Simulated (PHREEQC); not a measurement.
## Buffer: an equilibrium model

Consider water at 25 °C with 0.067 mol H3PO4, 0.00012 mol Na2CO3 and 0.00065 mol NaCl per kg of water. Closed to the air; pH follows from the charge balance.

All values are PHREEQC results (ion-association model, wateq4f.dat), not measurements.

This is a speciation only: nothing precipitates in the calculation.

Task: What pH, ionic strength does the model give?

Result: pH 1.75; ionic strength 0.0210 mol/kgw.

Task: In which forms is P present?

Result: H3PO4 70 %, H2PO4- 30 % of the P.

H3PO4, which wateq4f.dat lacks, is added to it with the constant of phreeqc.dat.
